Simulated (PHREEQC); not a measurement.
PHREEQC input (ion-association model, phreeqc.dat):

```
SOLUTION 1
  temp 75
  units mmol/kgw
  pH 7 charge
  Cl 7.9
  S(6) 1.25
  Cu(2) 1
  Mg 0.25
END
```

Output:

```
Initial solution 1.

-----------------------------Solution composition------------------------------

	Elements           Molality       Moles

	Cl                7.900e-03   7.900e-03
	Cu(2)             1.000e-03   1.000e-03
	Mg                2.500e-04   2.500e-04
	S(6)              1.250e-03   1.250e-03

----------------------------Description of solution----------------------------

                                       pH  =   2.189      Charge balance
                                       pe  =   4.000
    Specific Conductance (µS/cm,  75°C)  = 7211
                        Density (g/cm³)  =   0.97516
                               Volume (L)  =   1.02596
                        Activity of water  =   1.000
                 Ionic strength (mol/kgw)  =   1.098e-02
                       Mass of water (kg)  =   1.000e+00
                 Total alkalinity (eq/kg)  =  -7.900e-03
                       Temperature (°C)  =  75.00
                  Electrical balance (eq)  =   3.423e-12
 Percent error, 100*(Cat-|An|)/(Cat+|An|)  =   0.00
                               Iterations  =   9
                                  Total H  = 1.110203e+02
                                  Total O  = 5.551122e+01

----------------------------Distribution of species----------------------------

                                               Log       Log       Log    mole V
   Species          Molality    Activity  Molality  Activity     Gamma  cm³/mol

   H+              7.178e-03   6.473e-03    -2.144    -2.189    -0.045      0.00
   OH-             3.578e-11   3.170e-11   -10.446   -10.499    -0.053     -4.31
   H2O             5.551e+01   9.997e-01     1.744    -0.000     0.000     18.48
Cl            7.900e-03
   Cl-             7.805e-03   6.920e-03    -2.108    -2.160    -0.052     17.68
   CuCl+           9.397e-05   8.340e-05    -4.027    -4.079    -0.052     -6.78
   CuCl2           4.912e-07   4.925e-07    -6.309    -6.308     0.001     64.77
   CuCl3-          2.910e-11   2.582e-11   -10.536   -10.588    -0.052     (0)
   CuCl4-2         3.835e-15   2.414e-15   -14.416   -14.617    -0.201     (0)
Cu(2)         1.000e-03
   Cu+2            8.624e-04   5.501e-04    -3.064    -3.260    -0.195    -27.75
   CuCl+           9.397e-05   8.340e-05    -4.027    -4.079    -0.052     -6.78
   CuSO4           4.317e-05   4.328e-05    -4.365    -4.364     0.001     16.71
   CuCl2           4.912e-07   4.925e-07    -6.309    -6.308     0.001     64.77
   CuOH+           9.574e-10   8.497e-10    -9.019    -9.071    -0.052     (0)
   Cu2(OH)2+2      3.569e-11   2.218e-11   -10.447   -10.654    -0.207     (0)
   CuCl3-          2.910e-11   2.582e-11   -10.536   -10.588    -0.052     (0)
   Cu(OH)2         2.735e-13   2.742e-13   -12.563   -12.562     0.001     (0)
   CuCl4-2         3.835e-15   2.414e-15   -14.416   -14.617    -0.201     (0)
   Cu(OH)3-        2.874e-24   2.552e-24   -23.542   -23.593    -0.052     (0)
   Cu(OH)4-2       1.266e-34   7.863e-35   -33.898   -34.104    -0.207     (0)
H(0)          3.863e-16
   H2              1.932e-16   1.937e-16   -15.714   -15.713     0.001     28.58
Mg            2.500e-04
   Mg+2            2.215e-04   1.411e-04    -3.655    -3.851    -0.196    -23.53
   MgSO4           2.849e-05   2.856e-05    -4.545    -4.544     0.001      6.94
   MgOH+           4.223e-12   3.780e-12   -11.374   -11.422    -0.048     (0)
O(0)          0.000e+00
   O2              0.000e+00   0.000e+00   -47.137   -47.136     0.001     32.99
S(6)          1.250e-03
   HSO4-           7.224e-04   6.414e-04    -3.141    -3.193    -0.052     41.44
   SO4-2           4.559e-04   2.866e-04    -3.341    -3.543    -0.202     15.77
   CuSO4           4.317e-05   4.328e-05    -4.365    -4.364     0.001     16.71
   MgSO4           2.849e-05   2.856e-05    -4.545    -4.544     0.001      6.94

------------------------------Saturation indices-------------------------------

  Phase               SI** log IAP   log K(348 K,   1 atm)

  H2(g)           -12.58    -15.71   -3.13  H2
  H2O(g)           -0.42     -0.00    0.42  H2O
  O2(g)           -44.04    -47.14   -3.10  O2

**For a gas, SI = log10(fugacity). Fugacity = pressure * phi / 1 atm.
  For ideal gases, phi = 1.
```

Precipitation was switched off in this run. Complexes and solids missing from the database can't appear. At this temperature some constants are extrapolated from 25 °C, and those without enthalpy data are left unchanged. Rows of some solids may be left out of the saturation table. The pe isn't typed and stays at its default of 4, so the indices of metals, sulfur and redox gases mean little. Solids whose constants lack an enthalpy keep their 25 °C log K in the table.
